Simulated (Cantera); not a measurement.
An isothermal, constant-pressure homogeneous reactor starts with 2.24 % C2H4, 4.48 % O2, 93.3 % N2, equivalence ratio 1.5, at 1023 K and 1.30 bar.

Model: GRI-Mech 3.0 (53 species, 325 reactions), integrated in Cantera. GRI-Mech 3.0 was tuned for natural gas; its chemistry of ethylene as a main component is partial and can be far from experiment. The temperature is held fixed by assumption; the heat of reaction is taken as removed at once.

Question: Predict: x(C2H4) at 50.0 s; x(O2) at 50.0 s; x(CH2O) at 50.0 s; x(CO) at 50.0 s; x(C2H2) at 50.0 s; x(CH2CO) at 50.0 s.

Answer: 
| Property | Value |
|---|---|
| x(C2H4) at 50.0 s | 6.69e-5 (gas-phase equilibrium <1e-12) |
| x(O2) at 50.0 s | 8.20e-6 (gas-phase equilibrium <1e-12) |
| x(CH2O) at 50.0 s | 2.78e-8 (gas-phase equilibrium 3.35e-10) |
| x(CO) at 50.0 s | 0.0323 (gas-phase equilibrium 0.0204) |
| x(C2H2) at 50.0 s | 1.99e-5 (gas-phase equilibrium <1e-12) |
| x(CH2CO) at 50.0 s | 1.64e-7 (gas-phase equilibrium <1e-12) |
